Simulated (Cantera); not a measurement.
A perfectly stirred reactor is fed with C₂H₆ : O₂ : N₂ : H₂O = 1 : 5.47 : 20.6 : 2.8 (molar parts), equivalence ratio 0.64, at 200000 Pa; it is adiabatic with a 698 K inlet, and is followed from long to short residence time, starting on the burning branch (τ in s: 0.028, 0.016, 0.009, 0.0051, 0.0029, 0.0017, 0.00095, 0.00054, 0.00031, 0.00018, 0.0001, 5.8e-05).

Model: GRI-Mech 3.0 (53 species, 325 reactions), integrated in Cantera.

One state of this run: T (K) = 1891; x C₂H₆ = 1.01e-5; x O₂ = 0.0656; x H₂O = 0.187; x H₂O₂ = 4.13e-7; x CH₂CO = 1.28e-5; x C₂H₂ = 1.16e-5; x H₂ = 0.00118. x: mole fraction; the columns are a selection and need not sum to one.

Problem. Which value of τ (s) does it belong to?
A) 0.00010
B) 0.016
C) 0.0029
D) 0.0017

Solution. D, 0.0017
